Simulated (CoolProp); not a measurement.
The fluid at 298.15 K and 0.0695 MPa flows at 3.3 m/s in a round tube of 6 mm bore and 15 µm roughness, fully developed (64/Re and Nu = 3.66 if laminar; Colebrook and Gnielinski if turbulent). The same conditions are run with several fluids, on thermodynamics alone (safety and materials aside).

Model: reference Helmholtz-energy equation of state of each fluid (C3F8 (R218): Lemmon 2006; R1234yf: Lemmon 2022; normal hydrogen: Leachman 2009; isobutane: Bücker 2006), in CoolProp.

```csv
fluid,Reynolds number,Darcy friction factor,pressure drop (Pa/m),heat-transfer coefficient (W/(m² K)),mass flow (kg/h)
C3F8 (R218),8540,0.0356,173,62.8,1.80
R1234yf,5190,0.0397,117,44.0,(withheld)
normal hydrogen,126,0.509,26.1,(withheld),0.0190
isobutane,4380,(withheld),(withheld),43.9,(withheld)
```

Q: What belongs in the gaps?

A: 
- R1234yf, mass flow (kg/h): 1.09
- normal hydrogen, heat-transfer coefficient (W/(m² K)): 113
- isobutane, Darcy friction factor: 0.0414
- isobutane, pressure drop (Pa/m): 62.4
- isobutane, mass flow (kg/h): 0.557

Transport values come from each fluid's own correlations; those of C3F8 (R218), R1234yf are estimates that may be off by 10 % or more.
